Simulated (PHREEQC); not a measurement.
Part of a PHREEQC output (ion-association model, wateq4f.dat) (species under 1e-09 mol/kgw left out):

```
Initial solution 1.

-----------------------------Solution composition------------------------------

	Elements           Molality       Moles

	Cd                1.100e-01   1.100e-01
	Cl                2.820e-01   2.820e-01
	Cu(2)             3.100e-02   3.100e-02

----------------------------Description of solution----------------------------

                                       pH  =   4.560      Charge balance
                                       pe  =   4.000
                        Activity of water  =   0.995
                 Ionic strength (mol/kgw)  =   2.014e-01
                       Mass of water (kg)  =   1.000e+00
                 Total alkalinity (eq/kg)  =   1.079e-14
                       Temperature (°C)  =  25.00
                  Electrical balance (eq)  =   2.552e-13
 Percent error, 100*(Cat-|An|)/(Cat+|An|)  =   0.00
                               Iterations  =  12
                                  Total H  = 1.110125e+02
                                  Total O  = 5.550625e+01

----------------------------Distribution of species----------------------------

                                               Log       Log       Log    mole V
   Species          Molality    Activity  Molality  Activity     Gamma  cm³/mol

   H+              3.457e-05   2.756e-05    -4.461    -4.560    -0.098      0.00
   H2O             5.551e+01   9.949e-01     1.744    -0.002     0.000     18.07
Cd            1.100e-01
   CdCl+           6.921e-02   5.164e-02    -1.160    -1.287    -0.127     (0)
   CdCl2           2.285e-02   2.394e-02    -1.641    -1.621     0.020     (0)
   Cd+2            1.569e-02   4.863e-03    -1.804    -2.313    -0.509     (0)
   CdCl3-          2.251e-03   1.679e-03    -2.648    -2.775    -0.127     (0)
   CdOHCl          7.351e-07   7.700e-07    -6.134    -6.114     0.020     (0)
   CdOH+           1.957e-08   1.460e-08    -7.708    -7.836    -0.127     (0)
   Cd2OH+3         4.851e-09   3.478e-10    -8.314    -9.459    -1.145     (0)
Cl            2.820e-01
   Cl-             1.563e-01   1.112e-01    -0.806    -0.954    -0.148     (0)
   CdCl+           6.921e-02   5.164e-02    -1.160    -1.287    -0.127     (0)
   CdCl2           2.285e-02   2.394e-02    -1.641    -1.621     0.020     (0)
   CuCl+           3.694e-03   2.652e-03    -2.432    -2.576    -0.144     (0)
   CdCl3-          2.251e-03   1.679e-03    -2.648    -2.775    -0.127     (0)
   CuCl2           1.512e-04   1.584e-04    -3.820    -3.800     0.020     (0)
   CdOHCl          7.351e-07   7.700e-07    -6.134    -6.114     0.020     (0)
   CuCl3-          8.704e-08   6.248e-08    -7.060    -7.204    -0.144     (0)
Cu(2)         3.100e-02
   Cu+2            2.712e-02   8.861e-03    -1.567    -2.053    -0.486     (0)
   CuCl+           3.694e-03   2.652e-03    -2.432    -2.576    -0.144     (0)
   CuCl2           1.512e-04   1.584e-04    -3.820    -3.800     0.020     (0)
   Cu2(OH)2+2      1.444e-05   4.477e-06    -4.840    -5.349    -0.509     (0)
   CuOH+           4.456e-06   3.199e-06    -5.351    -5.495    -0.144     (0)
   Cu(OH)2         2.303e-07   2.413e-07    -6.638    -6.618     0.020     (0)
   CuCl3-          8.704e-08   6.248e-08    -7.060    -7.204    -0.144     (0)

------------------------------Saturation indices-------------------------------

  Phase               SI** log IAP   log K(298 K,   1 atm)

  Atacamite         1.27      8.61    7.34  Cu2(OH)3Cl
  Cd(gamma)       -23.90    -10.31   13.59  Cd
  Cd(OH)2          -6.85      6.80   13.65  Cd(OH)2
  Cd(OH)2(a)       -6.93      6.80   13.73  Cd(OH)2
  CdCl2            -3.54     -4.22   -0.68  CdCl2
  CdCl2:2.5H2O     -2.29     -4.23   -1.94  CdCl2:2.5H2O
  CdCl2:H2O        -2.51     -4.22   -1.71  CdCl2:H2O
  CdMetal         -23.80    -10.31   13.49  Cd
  CdOHCl           -2.23      1.29    3.52  CdOHCl
  Cu(OH)2          -1.58      7.06    8.64  Cu(OH)2
  H2(g)           -17.12    -20.27   -3.15  H2
  H2O(g)           -1.51     -0.00    1.51  H2O
  Melanothallite   -7.69     -3.96    3.73  CuCl2
  Monteponite      -6.97      6.80   13.77  CdO
  O2(g)           -48.95    -51.85   -2.89  O2
  Tenorite         -0.56      7.06    7.62  CuO

**For a gas, SI = log10(fugacity). Fugacity = pressure * phi / 1 atm.
  For ideal gases, phi = 1.
```

Task: What share of the Cu does its main species hold, and what mean charge does dissolved Cu carry?

Result: Cu+2 holds 87 % of the Cu; over all its species the charge per Cu is 1.87.

This is a speciation only: nothing precipitates in the calculation. Examples of supersaturated solids here: Atacamite. Others may be too. Rows of some solids may be left out of the saturation table. The pe isn't typed and stays at its default of 4, so the indices of metals, sulfur and redox gases mean little.
